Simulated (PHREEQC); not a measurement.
Make-up at 25 °C: 0.21 mol/kgw NH4HS and 0.0071 mol/kgw FeCl2. Closed to the air; pH follows from the charge balance.

Equilibrium calculation in PHREEQC: ion-association model, phreeqc.dat.

Give the saturation index SI = log(IAP/K) of Mackinawite (FeS), FeS(ppt) (FeS), before anything precipitates. Which could form?

Mackinawite +1.23; FeS(ppt) +0.50. Supersaturated: Mackinawite, FeS(ppt). (pH 8.08.)
